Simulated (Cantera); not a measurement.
Charge: 1 mol TiN, a varied amount of Cl₂, 15 mol H₂, equilibrated at 2048 K and 173 Torr.

Equilibrium computed with Cantera from the NASA thermochemical tables; the gas is ideal and each condensed phase is pure. Candidate condensed phases: NH₄Cl, Ti, TiCl₂, TiCl₃, TiCl₄, TiN; 17 gas species. TiN: taken at fixed stoichiometry. Rates play no part.

**Question.** Which condensed phases are stable at each of these points (n(Cl₂) (mol)): 1.1, 1.5, 1.9, 2.5, 3.3, 4.3, 5.6, 7.3, 9.5, 12, 16?

**Answer.** 
```
n(Cl₂) (mol)  condensed phases  Ti condensed (%)
------------  ----------------  ----------------
1.1                     TiN(s)              86.9
1.5                     TiN(s)              78.8
1.9                     TiN(s)              69.3
2.5                     TiN(s)              52.9
3.3                     TiN(s)              27.9
4.3                   gas only               0.0
5.6                   gas only               0.0
7.3                   gas only               0.0
9.5                   gas only               0.0
12                    gas only               0.0
16                    gas only               0.0
```

From 1.1 mol Cl₂ to 3.3 mol Cl₂ the condensed part is TiN(s). From 4.3 mol Cl₂ to 16 mol Cl₂ nothing is condensed.
